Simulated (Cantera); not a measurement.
What does this Cantera script print?

```python
import numpy as np
import cantera as ct

gas_names = """
    C CCL CCL2 CCL3 CCL4 CH CHCL CHCL3 CH2 CH2CL2 CH3 CH3CL CH4 C2 C2CL2 C2CL4 C2CL6 C2H C2HCL
    C2H2,acetylene C2H2,vinylidene C2H3,vinyl C2H4 C2H5 C2H6 C3 C3H3,propargyl C3H4,allene C3H4,propyne
    C3H4,cyclo- C3H5,allyl C3H6,propylene C3H6,cyclo- C3H7,n-propyl C3H7,i-propyl C3H8 C4 C4H2
    C4H4,1,3-cyclo- C4H6,butadiene C4H6,2-butyne C4H6,cyclo- C4H8,1-butene C4H8,cis2-buten
    C4H8,tr2-butene C4H8,isobutene C4H8,cyclo- C4H9,n-butyl C4H9,i-butyl C4H9,s-butyl C4H9,t-butyl
    C4H10,isobutane C4H10,n-butane C5 C5H6,1,3cyclo- C5H8,cyclo- C5H10,1-pentene C5H10,cyclo-
    C5H11,pentyl C5H11,t-pentyl C5H12,n-pentane C5H12,i-pentane CH3C(CH3)2CH3 C6H2 C6H5,phenyl C6H6
    C6H10,cyclo- C6H12,1-hexene C6H12,cyclo- C6H13,n-hexyl C7H7,benzyl C7H8 C7H14,1-heptene
    C7H15,n-heptyl C7H16,n-heptane C8H8,styrene C8H10,ethylbenz C8H16,1-octene C8H17,n-octyl
    C8H18,isooctane C8H18,n-octane C9H19,n-nonyl C10H8,naphthale C10H21,n-decyl C12H9,o-bipheny
    C12H10,bipheny CL CL2 H HCL H2 Si SiC SiC2 SiC4H12 SiCL SiCL2 SiCL3 SiCL4 SiH SiHCL3 SiH2 SiH2CL2
    SiH3 SiH3CL SiH4 Si2 Si2C Si3
""".split()
cond_names = """
    C(gr) C6H6(L) C7H8(L) C8H18(L),n-octa Si(cr) Si(L) SiC(b)
""".split()


def load(file, names, dense=False):
    # The tables refer to 1 bar. Condensed volumes are neglected.
    table = {s.name: s for s in ct.Species.list_from_file(file)}
    out = []
    for n in names:
        d = dict(table[n].input_data)
        d["thermo"] = dict(d["thermo"], **{"reference-pressure": 1e5})
        if dense:
            d["equation-of-state"] = {"model": "constant-volume", "density": "1e6 g/cm^3"}
        out.append(ct.Species.from_dict(d))
    return out


gas = ct.Solution(thermo="ideal-gas", species=load("nasa_gas.yaml", gas_names))
cond = {s.name: ct.Solution(thermo="fixed-stoichiometry", species=[s], name=s.name)
        for s in load("nasa_condensed.yaml", cond_names, dense=True)}
atoms = {
    'CH3SiCl3': {'C': 1, 'H': 3, 'Si': 1, 'CL': 3},
    'C2H4': {'C': 2, 'H': 4},
    'H2': {'H': 2},
}
top_T = {'C(gr)': 4500, 'SiC(b)': 3050}  # K; cautious upper limits of use, not melting points


def equilibrate(T, P, feed):
    n = {}
    for name, mol in feed.items():
        for a, k in atoms[name].items():
            n[a] = n.get(a, 0.0) + k * mol
    gas.TPX = T, P, n
    mass = sum(n.values()) * gas.mean_molecular_weight
    gas.equilibrate("TP")
    valid = [c for c in cond.values() if c.min_temp <= T <= top_T.get(c.name, c.max_temp)]
    mix = ct.Mixture([(gas, mass / gas.mean_molecular_weight)] + [(c, 0.0) for c in valid])
    mix.T, mix.P = T, P
    mix.equilibrate("TP", solver="vcs", rtol=1e-11, max_steps=5000)
    return mix


results = []
feed = {'CH3SiCl3': 1, 'C2H4': 0.41, 'H2': 1.9}  # mol
T = 2075  # K
P = 13332.2  # Pa
mix = equilibrate(T, P, feed)
results.append((T, P, feed, dict(zip(mix.species_names, mix.species_moles))))
print(gas.report(threshold=1e-06))
for i in range(1, mix.n_phases):
    print(f"{mix.phase(i).name:16s} {mix.phase_moles(i):12.5e} mol")
```

Result:

```
       temperature   2075 K
          pressure   13332 Pa
           density   0.016631 kg/m^3
  mean mol. weight   21.521 kg/kmol
   phase of matter   gas

                          1 kg             1 kmol
                     ---------------   ---------------
          enthalpy        6.1247e+05        1.3181e+07  J
   internal energy       -1.8918e+05       -4.0714e+06  J
           entropy             11556         2.487e+05  J/K
    Gibbs function       -2.3367e+07       -5.0288e+08  J
 heat capacity c_p            1682.6             36211  J/K
 heat capacity c_v            1296.2             27896  J/K

                      mass frac. Y      mole frac. X     chem. pot. / RT
                     ---------------   ---------------   ---------------
               CH3        1.7784e-06        2.5456e-06           -36.228
               CH4        9.6394e-06        1.2931e-05           -47.356
             C2HCL        7.1651e-06        2.5496e-06           -40.375
    C2H2,acetylene         0.0007897        0.00065271           -27.945
                CL         0.0050353         0.0030569           -23.559
               CL2        4.3364e-06        1.3163e-06           -47.117
                 H        0.00024782          0.005291           -11.128
               HCL           0.69765           0.41183           -34.686
                H2          0.049278           0.52606           -22.256
                Si        7.1425e-05        5.4732e-05           -8.7311
              SiC2        7.6785e-06        3.1714e-06            -14.42
              SiCL        0.00070287        0.00023808            -32.29
             SiCL2            0.2336          0.050789           -55.848
             SiCL3          0.011722         0.0018766           -79.407
             SiCL4        0.00056357        7.1394e-05           -102.97
               SiH        1.1219e-05        8.2992e-06           -19.859
            SiHCL3        0.00025827        4.1038e-05           -90.535
              SiH2        8.4395e-06         6.034e-06           -30.987
           SiH2CL2        2.1879e-05         4.662e-06           -78.104
              Si2C        6.4438e-06         2.034e-06           -20.307
     [  +89 minor]        2.2204e-06        1.1512e-06

C(gr)             1.11705e+00 mol
Si(L)             0.00000e+00 mol
SiC(b)            6.95283e-01 mol
```

Equilibrium computed with Cantera from the NASA thermochemical tables; the gas is ideal and each condensed phase is pure. The feed counts by its element totals alone. The tables' values for SiCl3, SiCl are old estimates; treat these amounts as uncertain.
